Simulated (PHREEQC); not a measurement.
Predominance of Cd at 25 °C: total Cd 0.0009 mol/kgw, Cl 0.00048, in an inert sodium salt; pH is set by adding NaOH or an inert acid, and the ionic strength runs from 0.11 to 0.63 mol/kgw over the map. No CO2 enters from the air. The second axis is log10 of total C(4) in mol/kgw; Cd is present as Cd, under 0.21 atm of O2. The run lets Cd(OH)2, Otavite, CdOHCl precipitate or redissolve, and no other solid.  Each point names the form that holds most of the Cd.

The numbers come from PHREEQC with the ion-association model, wateq4f.dat.

**Question.** Which form predominates at each of these points? (1) pH 10, log total C(4) -4; (2) pH 12.25, log total C(4) -2.5; (3) pH 4.75, log total C(4) -3; (4) pH 10, log total C(4) -2.5; (5) pH 4, log total C(4) -1.5.

**Answer.** (1) Cd(OH)2 (solid); (2) Cd(OH)2 (solid); (3) Cd+2; (4) Otavite (solid); (5) Cd+2.

Phases and species missing from the database can't appear, and slow reactions may keep a real system off this map.
